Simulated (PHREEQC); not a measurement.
PHREEQC input (ion-association model, phreeqc.dat):

```
SOLUTION 1
  temp 25
  units mg/L
  pH 3.79
  pe 10.9
  Na 1570
  K 615
  Ca 172
  Mg 137
  Cl 406
  S(6) 4440 as SO4
  Br 30.7
END
```

Output (species under 1e-10 mol/kgw left out):

```
Initial solution 1.

-----------------------------Solution composition------------------------------

	Elements           Molality       Moles

	Br                3.871e-04   3.871e-04
	Ca                4.323e-03   4.323e-03
	Cl                1.154e-02   1.154e-02
	K                 1.584e-02   1.584e-02
	Mg                5.677e-03   5.677e-03
	Na                6.880e-02   6.880e-02
	S(6)              4.656e-02   4.656e-02

----------------------------Description of solution----------------------------

                                       pH  =   3.790
                                       pe  =  10.900
    Specific Conductance (µS/cm,  25°C)  = 8717
                        Density (g/cm³)  =   1.00353
                               Volume (L)  =   1.00388
                        Activity of water  =   0.998
                 Ionic strength (mol/kgw)  =   1.315e-01
                       Mass of water (kg)  =   1.000e+00
                 Total alkalinity (eq/kg)  =  -4.555e-04
                       Temperature (°C)  =  25.00
                  Electrical balance (eq)  =   5.042e-05
 Percent error, 100*(Cat-|An|)/(Cat+|An|)  =   0.03
                               Iterations  =   6
                                  Total H  = 1.110129e+02
                                  Total O  = 5.569247e+01

----------------------------Distribution of species----------------------------

                                               Log       Log       Log    mole V
   Species          Molality    Activity  Molality  Activity     Gamma  cm³/mol

   H+              1.992e-04   1.622e-04    -3.701    -3.790    -0.089      0.00
   H2O             5.551e+01   9.976e-01     1.744    -0.001     0.000     18.07
Br            3.871e-04
   Br-             3.871e-04   2.828e-04    -3.412    -3.548    -0.136     24.86
Ca            4.323e-03
   Ca+2            2.443e-03   8.830e-04    -2.612    -3.054    -0.442    -17.35
   CaSO4           1.878e-03   1.936e-03    -2.726    -2.713     0.013      7.50
   CaHSO4+         2.693e-06   2.063e-06    -5.570    -5.685    -0.116     (0)
Cl            1.154e-02
   Cl-             1.154e-02   8.614e-03    -1.938    -2.065    -0.127     18.38
K             1.584e-02
   K+              1.462e-02   1.088e-02    -1.835    -1.963    -0.129      9.28
   KSO4-           1.221e-03   9.422e-04    -2.913    -3.026    -0.113     34.42
Mg            5.677e-03
   MgSO4           2.927e-03   3.017e-03    -2.534    -2.520     0.013      5.84
   Mg+2            2.750e-03   1.044e-03    -2.561    -2.981    -0.421    -21.06
Na            6.880e-02
   Na+             6.480e-02   4.988e-02    -1.188    -1.302    -0.114     -1.03
   NaSO4-          3.993e-03   3.082e-03    -2.399    -2.511    -0.113     16.75
S(6)          4.656e-02
   SO4-2           3.629e-02   1.233e-02    -1.440    -1.909    -0.469     15.76
   NaSO4-          3.993e-03   3.082e-03    -2.399    -2.511    -0.113     16.75
   MgSO4           2.927e-03   3.017e-03    -2.534    -2.520     0.013      5.84
   CaSO4           1.878e-03   1.936e-03    -2.726    -2.713     0.013      7.50
   KSO4-           1.221e-03   9.422e-04    -2.913    -3.026    -0.113     34.42
   HSO4-           2.537e-04   1.944e-04    -3.596    -3.711    -0.116     40.58
   CaHSO4+         2.693e-06   2.063e-06    -5.570    -5.685    -0.116     (0)

------------------------------Saturation indices-------------------------------

  Phase               SI** log IAP   log K(298 K,   1 atm)

  Gypsum           -0.38     -4.97   -4.58  CaSO4:2H2O
  H2(g)           -29.43    -32.53   -3.10  H2
  H2O(g)           -1.50     -0.00    1.50  H2O
  Halite           -4.94     -3.37    1.57  NaCl
  O2(g)           -24.43    -27.32   -2.89  O2
  Sylvite          -4.93     -4.03    0.90  KCl

**For a gas, SI = log10(fugacity). Fugacity = pressure * phi / 1 atm.
  For ideal gases, phi = 1.
```

No solid was allowed to form. Species that the database lacks are ignored. Rows of some solids may be left out of the saturation table.
